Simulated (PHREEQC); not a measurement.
Consider water at 25 °C with 1.4 mmol/kgw HF, 34 mmol/kgw (NH4)2SiF6, 3 mmol/kgw H3AsO4 and 1.4 mmol/kgw HCl. Closed to the air; pH follows from the charge balance.

The numbers come from PHREEQC with the ion-association model, wateq4f.dat.

Q: Give the saturation index SI = log(IAP/K) of SiO2(a) (SiO2), Quartz (SiO2), before anything precipitates. Which could form?

A: SiO2(a) -0.57; Quartz +0.69. Supersaturated: Quartz. (pH 2.54.)

SiF6-2 is the database's only silicon fluoride.
